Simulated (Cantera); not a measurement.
Predominance diagram of Sr at 1327 °C against the partial pressures of O2 and F2 (log10, bar). Source: NASA polynomial tables (part measured, part estimated), evaluated in Cantera. Candidates: Sr(l), SrF2(s), SrO(s). Only these pure phases compete in this equilibrium. Not in the tables: the peroxide, oxide halides.

```
log p(F2) \ log p(O2)
        columns: -8, -7.6, -7.2, -6.8, -6.4, -6, -5.6, -5.2, -4.8, -4.4, -4, -3.6, -3.2, -2.8, -2.4, -2, -1.6, -1.2, -0.8, -0.4, 0
      0  A A A A A A A A A A A A A A A A A A A A A
   -2.2  A A A A A A A A A A A A A A A A A A A A A
   -4.5  A A A A A A A A A A A A A A A A A A A A A
   -6.8  A A A A A A A A A A A A A A A A A A A A A
     -9  A A A A A A A A A A A A A A A A A A A A A
  -11.2  A A A A A A A A A A A A A A A A A A A A A
  -13.5  A A A A A A A A A A A A A A A A A A A A A
  -15.8  A A A A A A A A A A A A A A A A A A A A A
    -18  A A A A A A A A A A A A A A A A B B B B B
  -20.2  A A A A A B B B B B B B B B B B B B B B B
  -22.5  B B B B B B B B B B B B B B B B B B B B B
  -24.8  B B B B B B B B B B B B B B B B B B B B B
    -27  B B B B B B B B B B B B B B B B B B B B B
```

A: SrF2(s); B: SrO(s).
